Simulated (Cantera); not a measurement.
A Cantera script and what it prints.

```python
import numpy as np
import cantera as ct

gas_names = """
    O3 NO2
""".split()
cond_names = """
    CrN(s) Cr2O3(s) Cr2O3(L)
""".split()


# ... load() reads the species with a 1 bar reference pressure and builds the phases ...
species = {s.name: s for s in load("nasa_gas.yaml", gas_names) + load("nasa_condensed.yaml", cond_names)}
# Each term lists the table entries of one substance; the one whose range holds T is used.
reactions = {
    '7 O3(g) + 6 CrN = 6 NO2(g) + 3 Cr2O3':
        [(-7, ['O3']), (-6, ['CrN(s)']), (6, ['NO2']), (3, ['Cr2O3(s)', 'Cr2O3(L)'])],
}


def pick(names, T):
    return next(species[n] for n in names if species[n].thermo.min_temp <= T <= species[n].thermo.max_temp)


results = []
for label, terms in reactions.items():
    print(label)
    print("     T/K   dH/kJ  dS/(J/K)   dG/kJ   log10 K")
    for T in [300, 573, 673, 773, 873, 973, 1073, 1173, 1273, 1373]:
        used = [(nu, pick(names, T)) for nu, names in terms]
        dH = sum(nu * s.thermo.h(T) for nu, s in used) / 1e6
        dS = sum(nu * s.thermo.s(T) for nu, s in used) / 1e3
        dG = dH - T * dS / 1e3
        logK = -dG * 1e6 / (ct.gas_constant * T * np.log(10))
        results.append((label, T, dH, dS, dG, logK, [s.name for _, s in used]))
        print(f"{T:8g} {dH:8.1f} {dS:8.1f} {dG:8.1f} {logK:8.2f}")
```

Result:

```
7 O3(g) + 6 CrN = 6 NO2(g) + 3 Cr2O3
     T/K   dH/kJ  dS/(J/K)   dG/kJ   log10 K
     300  -3488.9   -215.9  -3424.2   596.19
     573  -3492.9   -224.7  -3364.2   306.67
     673  -3494.5   -227.3  -3341.6   259.35
     773  -3495.8   -229.1  -3318.8   224.26
     873  -3496.9   -230.4  -3295.8   197.19
     973  -3498.0   -231.6  -3272.7   175.69
    1073  -3499.0   -232.5  -3249.5   158.18
    1173  -3499.4   -232.9  -3226.2   143.66
    1273  -3499.6   -233.1  -3202.9   131.42
    1373  -3500.1   -233.4  -3179.6   120.96
```

Source: NASA polynomial tables (part measured, part estimated), evaluated in Cantera. Condensed species are held in their standard states even where they would react or evaporate.
